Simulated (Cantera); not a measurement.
A Cantera script and what it prints.

```python
import numpy as np
import cantera as ct

gas_names = """
    C CCL CCL2 CCL3 CCL4 CH CHCL CHCL3 CH2 CH2CL2 CH3 CH3CL CH4 C2 C2CL2 C2CL4 C2CL6 C2H C2HCL
    C2H2,acetylene C2H2,vinylidene C2H3,vinyl C2H4 C2H5 C2H6 C3 C3H3,propargyl C3H4,allene C3H4,propyne
    C3H4,cyclo- C3H5,allyl C3H6,propylene C3H6,cyclo- C3H7,n-propyl C3H7,i-propyl C3H8 C4 C4H2
    C4H4,1,3-cyclo- C4H6,butadiene C4H6,2-butyne C4H6,cyclo- C4H8,1-butene C4H8,cis2-buten
    C4H8,tr2-butene C4H8,isobutene C4H8,cyclo- C4H9,n-butyl C4H9,i-butyl C4H9,s-butyl C4H9,t-butyl
    C4H10,isobutane C4H10,n-butane C5 C5H6,1,3cyclo- C5H8,cyclo- C5H10,1-pentene C5H10,cyclo-
    C5H11,pentyl C5H11,t-pentyl C5H12,n-pentane C5H12,i-pentane CH3C(CH3)2CH3 C6H2 C6H5,phenyl C6H6
    C6H10,cyclo- C6H12,1-hexene C6H12,cyclo- C6H13,n-hexyl C7H7,benzyl C7H8 C7H14,1-heptene
    C7H15,n-heptyl C7H16,n-heptane C8H8,styrene C8H10,ethylbenz C8H16,1-octene C8H17,n-octyl
    C8H18,isooctane C8H18,n-octane C9H19,n-nonyl C10H8,naphthale C10H21,n-decyl C12H9,o-bipheny
    C12H10,bipheny CL CL2 H HCL H2 Si SiC SiC2 SiC4H12 SiCL SiCL2 SiCL3 SiCL4 SiH SiHCL3 SiH2 SiH2CL2
    SiH3 SiH3CL SiH4 Si2 Si2C Si3
""".split()
cond_names = """
    C(gr) C6H6(L) C7H8(L) C8H18(L),n-octa Si(cr) Si(L) SiC(b)
""".split()


def load(file, names, dense=False):
    # The tables refer to 1 bar. Condensed volumes are neglected.
    table = {s.name: s for s in ct.Species.list_from_file(file)}
    out = []
    for n in names:
        d = dict(table[n].input_data)
        d["thermo"] = dict(d["thermo"], **{"reference-pressure": 1e5})
        if dense:
            d["equation-of-state"] = {"model": "constant-volume", "density": "1e6 g/cm^3"}
        out.append(ct.Species.from_dict(d))
    return out


gas = ct.Solution(thermo="ideal-gas", species=load("nasa_gas.yaml", gas_names))
cond = {s.name: ct.Solution(thermo="fixed-stoichiometry", species=[s], name=s.name)
        for s in load("nasa_condensed.yaml", cond_names, dense=True)}
atoms = {
    'CH3SiCl3': {'C': 1, 'H': 3, 'Si': 1, 'CL': 3},
    'C2H4': {'C': 2, 'H': 4},
    'H2': {'H': 2},
}
top_T = {'C(gr)': 4500, 'SiC(b)': 3050}  # K; cautious upper limits of use, not melting points


def equilibrate(T, P, feed):
    n = {}
    for name, mol in feed.items():
        for a, k in atoms[name].items():
            n[a] = n.get(a, 0.0) + k * mol
    gas.TPX = T, P, n
    mass = sum(n.values()) * gas.mean_molecular_weight
    gas.equilibrate("TP")
    valid = [c for c in cond.values() if c.min_temp <= T <= top_T.get(c.name, c.max_temp)]
    mix = ct.Mixture([(gas, mass / gas.mean_molecular_weight)] + [(c, 0.0) for c in valid])
    mix.T, mix.P = T, P
    mix.equilibrate("TP", solver="vcs", rtol=1e-11, max_steps=5000)
    return mix


results = []
feed = {'CH3SiCl3': 1, 'C2H4': 1.2, 'H2': 31}  # mol
T = 1175  # K
P = 1000  # Pa
mix = equilibrate(T, P, feed)
results.append((T, P, feed, dict(zip(mix.species_names, mix.species_moles))))
x = sorted(zip(gas.X, gas.species_names), reverse=True)
print(f"T = {T:g} K  P = {P:g} Pa  gas = {mix.phase_moles(0):.4g} mol")
print("   x: " + "  ".join(f"{s} {v:.3e}" for v, s in x if v > 1e-06))
print("   condensed (mol): " + ("  ".join(f"{mix.phase(i).name} {mix.phase_moles(i):.4g}"
      for i in range(1, mix.n_phases) if mix.phase_moles(i) > 1e-12) or "none"))
```

It prints:

```
T = 1175 K  P = 1000 Pa  gas = 36.39 mol
   x: H2 9.175e-01  HCL 8.225e-02  CH4 1.612e-04  SiCL2 2.426e-05  SiCL4 2.386e-05  SiCL3 7.697e-06  SiHCL3 6.277e-06  H 1.174e-06
   condensed (mol): C(gr) 2.396  SiC(b) 0.9977
```

Cantera equilibrium calculation (NASA polynomials, part measured and part estimated; ideal gas, pure solids and liquids). The feed counts by its element totals alone.
